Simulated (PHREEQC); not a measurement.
PHREEQC input (ion-association model, phreeqc.dat):

```
SOLUTION 1
  temp 82
  units mol/kgw
  pH 7 charge
  F 0.10294
  Si 0.00049
  N(-3) 0.00098
  S(6) 0.029
END
```

Output:

```
Initial solution 1.

-----------------------------Solution composition------------------------------

	Elements           Molality       Moles

	F                 1.029e-01   1.029e-01
	N(-3)             9.800e-04   9.800e-04
	S(6)              2.900e-02   2.900e-02
	Si                4.900e-04   4.900e-04

----------------------------Description of solution----------------------------

                                       pH  =   1.539      Charge balance
                                       pe  =   4.000
    Specific Conductance (µS/cm,  82°C)  = 30899
                        Density (g/cm³)  =   0.97293
                               Volume (L)  =   1.03289
                        Activity of water  =   0.997
                 Ionic strength (mol/kgw)  =   3.920e-02
                       Mass of water (kg)  =   1.000e+00
                 Total alkalinity (eq/kg)  =  -1.600e-01
                       Temperature (°C)  =  82.00
                  Electrical balance (eq)  =  -1.310e-16
 Percent error, 100*(Cat-|An|)/(Cat+|An|)  =  -0.00
                               Iterations  =  13
                                  Total H  = 1.111744e+02
                                  Total O  = 5.562222e+01

----------------------------Distribution of species----------------------------

                                               Log       Log       Log    mole V
   Species          Molality    Activity  Molality  Activity     Gamma  cm³/mol

   H+              3.404e-02   2.891e-02    -1.468    -1.539    -0.071      0.00
   OH-             1.200e-11   9.710e-12   -10.921   -11.013    -0.092     -4.44
   H2O             5.551e+01   9.972e-01     1.744    -0.001     0.000     18.56
F             1.029e-01
   HF              9.832e-02   9.921e-02    -1.007    -1.003     0.004     13.92
   F-              9.156e-04   7.407e-04    -3.038    -3.130    -0.092     -2.53
   SiF6-2          4.899e-04   2.237e-04    -3.310    -3.650    -0.340     42.86
   HF2-            3.835e-04   3.131e-04    -3.416    -3.504    -0.088     22.48
H(0)          7.283e-15
   H2              3.641e-15   3.674e-15   -14.439   -14.435     0.004     28.57
N(-3)         9.800e-04
   NH4+            9.595e-04   7.669e-04    -3.018    -3.115    -0.097     18.05
   NH4SO4-         2.046e-05   1.670e-05    -4.689    -4.777    -0.088     47.10
   NH3             4.288e-10   4.327e-10    -9.368    -9.364     0.004     24.28
O(0)          0.000e+00
   O2              0.000e+00   0.000e+00   -48.074   -48.070     0.004     33.25
S(6)          2.900e-02
   HSO4-           2.526e-02   2.063e-02    -1.598    -1.686    -0.088     41.50
   SO4-2           3.716e-03   1.691e-03    -2.430    -2.772    -0.342     15.88
   NH4SO4-         2.046e-05   1.670e-05    -4.689    -4.777    -0.088     47.10
Si            4.900e-04
   SiF6-2          4.899e-04   2.237e-04    -3.310    -3.650    -0.340     42.86
   H4SiO4          1.027e-07   1.036e-07    -6.988    -6.984     0.004     49.31
   H3SiO4-         2.667e-15   2.170e-15   -14.574   -14.664    -0.090     27.54
   H2SiO4-2        1.564e-25   7.251e-26   -24.806   -25.140    -0.334     (0)

------------------------------Saturation indices-------------------------------

  Phase               SI** log IAP   log K(355 K,   1 atm)

  Chalcedony       -3.99     -6.98   -3.00  SiO2
  H2(g)           -11.31    -14.43   -3.13  H2
  H2O(g)           -0.30     -0.00    0.30  H2O
  NH3(g)          -10.20     -9.36    0.83  NH3
  O2(g)           -44.96    -48.07   -3.11  O2
  Quartz           -3.71     -6.98   -3.28  SiO2
  SiO2(a)          -4.66     -6.98   -2.32  SiO2

**For a gas, SI = log10(fugacity). Fugacity = pressure * phi / 1 atm.
  For ideal gases, phi = 1.
```

No solid was allowed to form. Constants without temperature data keep their 25 °C values here. SiF6-2 is the database's only silicon fluoride. Rows of some solids may be left out of the saturation table. The pe isn't typed and stays at its default of 4, so the indices of metals, sulfur and redox gases mean little. Solids whose constants lack an enthalpy keep their 25 °C log K in the table.
